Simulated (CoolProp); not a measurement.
R1234ze(E) at 353.68 K and 0.756 MPa flows at 6 m/s in a round tube of 50 mm bore and 1.5 µm roughness, fully developed (64/Re and Nu = 3.66 if laminar; Colebrook and Gnielinski if turbulent). Each further row changes one setting.

Computed with CoolProp (reference Helmholtz-energy equation of state, Thol 2016).

| case | Reynolds number | Darcy friction factor | pressure drop (Pa/m) | heat-transfer coefficient (W/(m² K)) | mass flow (kg/h) |
|---|---|---|---|---|---|
| as stated | 665000 | 0.0130 | 153 | 351 | 1390 |
| velocity 12 m/s | 1330000 | 0.0118 | 558 | 638 | 2780 |
| diameter 100 mm | 1330000 | 0.0115 | 67.7 | 309 | 5550 |

Viscosity comes from a separate model (Bell 2016), an estimate that may be off by 10 % or more. Thermal conductivity comes from a separate model (Perkins 2011).
